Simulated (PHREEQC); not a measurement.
Part of a PHREEQC output (ion-association model, phreeqc.dat) (species under 1e-09 mol/kgw left out):

```
Initial solution 1.

-----------------------------Solution composition------------------------------

	Elements           Molality       Moles

	B                 1.600e-03   1.600e-03
	Cl                4.000e-04   4.000e-04
	F                 2.063e-02   2.063e-02
	N(-3)             7.600e-05   7.600e-05
	Na                4.900e-03   4.900e-03
	Si                3.800e-05   3.800e-05

----------------------------Description of solution----------------------------

                                       pH  =   3.204      Charge balance
                                       pe  =   4.000
    Specific Conductance (µS/cm,  90°C)  = 1915
                        Density (g/cm³)  =   0.96569
                               Volume (L)  =   1.03612
                        Activity of water  =   1.000
                 Ionic strength (mol/kgw)  =   5.676e-03
                       Mass of water (kg)  =   1.000e+00
                 Total alkalinity (eq/kg)  =  -1.605e-02
                       Temperature (°C)  =  90.00
                  Electrical balance (eq)  =   3.070e-18
 Percent error, 100*(Cat-|An|)/(Cat+|An|)  =   0.00
                               Iterations  =  17
                                  Total H  = 1.110264e+02
                                  Total O  = 5.550752e+01

----------------------------Distribution of species----------------------------

                                               Log       Log       Log    mole V
   Species          Molality    Activity  Molality  Activity     Gamma  cm³/mol

   H+              6.791e-04   6.253e-04    -3.168    -3.204    -0.036      0.00
   H2O             5.551e+01   9.996e-01     1.744    -0.000     0.000     18.66
B             1.600e-03
   BF4-            1.041e-03   9.492e-04    -2.983    -3.023    -0.040     (0)
   H3BO3           2.781e-04   2.785e-04    -3.556    -3.555     0.001     42.04
   BF2(OH)2-       1.501e-04   1.369e-04    -3.824    -3.864    -0.040     (0)
   BF3OH-          1.303e-04   1.189e-04    -3.885    -3.925    -0.040     (0)
   BF(OH)3-        7.145e-07   6.516e-07    -6.146    -6.186    -0.040     (0)
Cl            4.000e-04
   Cl-             4.000e-04   3.646e-04    -3.398    -3.438    -0.040     16.90
F             2.063e-02
   HF              1.155e-02   1.156e-02    -1.938    -1.937     0.001     14.03
   F-              3.689e-03   3.361e-03    -2.433    -2.474    -0.040     -3.22
   BF4-            1.041e-03   9.492e-04    -2.983    -3.023    -0.040     (0)
   HF2-            1.762e-04   1.607e-04    -3.754    -3.794    -0.040     22.02
   BF2(OH)2-       1.501e-04   1.369e-04    -3.824    -3.864    -0.040     (0)
   BF3OH-          1.303e-04   1.189e-04    -3.885    -3.925    -0.040     (0)
   SiF6-2          2.961e-05   2.066e-05    -4.529    -4.685    -0.156     41.44
   NaF             8.628e-06   8.639e-06    -5.064    -5.064     0.001      8.56
   BF(OH)3-        7.145e-07   6.516e-07    -6.146    -6.186    -0.040     (0)
N(-3)         7.600e-05
   NH4+            7.600e-05   6.908e-05    -4.119    -4.161    -0.041     17.66
   NH3             2.638e-09   2.641e-09    -8.579    -8.578     0.001     23.97
Na            4.900e-03
   Na+             4.891e-03   4.467e-03    -2.311    -2.350    -0.039      0.27
   NaF             8.628e-06   8.639e-06    -5.064    -5.064     0.001      8.56
Si            3.800e-05
   SiF6-2          2.961e-05   2.066e-05    -4.529    -4.685    -0.156     41.44
   H4SiO4          8.391e-06   8.402e-06    -5.076    -5.076     0.001     49.08

------------------------------Saturation indices-------------------------------

  Phase               SI** log IAP   log K(363 K,   1 atm)

  Chalcedony       -2.14     -5.08   -2.93  SiO2
  H2(g)           -14.67    -17.79   -3.12  H2
  H2O(g)           -0.16     -0.00    0.16  H2O
  Halite           -7.40     -5.79    1.61  NaCl
  NH3(g)           -9.30     -8.58    0.73  NH3
  O2(g)           -36.47    -39.58   -3.11  O2
  Quartz           -1.88     -5.08   -3.19  SiO2
  SiO2(a)          -2.80     -5.08   -2.27  SiO2

**For a gas, SI = log10(fugacity). Fugacity = pressure * phi / 1 atm.
  For ideal gases, phi = 1.
```

Task: What share of the Si does its main species hold, and what mean charge does dissolved Si carry?

Result: SiF6-2 holds 78 % of the Si; over all its species the charge per Si is -1.56.

Precipitation was switched off in this run. Species that the database lacks are ignored. At this temperature some constants are extrapolated from 25 °C, and those without enthalpy data are left unchanged. SiF6-2 is the database's only silicon fluoride. Real BF4- forms and hydrolyses slowly; the run takes it at equilibrium. Rows of some solids may be left out of the saturation table. The pe isn't typed and stays at its default of 4, so the indices of metals, sulfur and redox gases mean little. The printed conductance leaves out ions that have no diffusion coefficient in the database. Solids whose constants lack an enthalpy keep their 25 °C log K in the table.
